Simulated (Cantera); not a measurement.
A closed system holds: 1 mol Ti(NMe2)4, 0.076 mol O2, held at 1625 °C and 10.0 mbar.

Method: chemical equilibrium by Gibbs-energy minimisation in Cantera with the NASA 1993 tables (ideal gas, pure condensed phases). The feed counts by its element totals alone. TiC: taken at fixed stoichiometry. Equilibrium is a limit: real reactors are often held back by kinetics, nucleation or transport.

| species | before | after |
|---|---|---|
| H2 | 0.839 | 0.802 |
| N2 | 0.139 | 0.136 |
| H | 0.00716 | 0.0472 |
| CO | 0.0107 | 0.0105 |
| C2H2 (acetylene) | 0.000316 | 0.000302 |
| HNC | 0.000154 | 0.000149 |
| HCN | 0.00330 | 0.00319 |
| C(graphite), mol | 6.79 | 6.79 |
| TiC(s), mol | 1.00 | 1.000 |
Gas species are given as mole fractions.

Which change was made?
(A) O2 from 0.076 to 14 mol
(B) temperature from 1625 °C to 902 °C
(C) O2 from 0.076 to 16 mol
(D) pressure from 10.0 mbar to 22.0 Pa

D, pressure from 10.0 mbar to 22.0 Pa
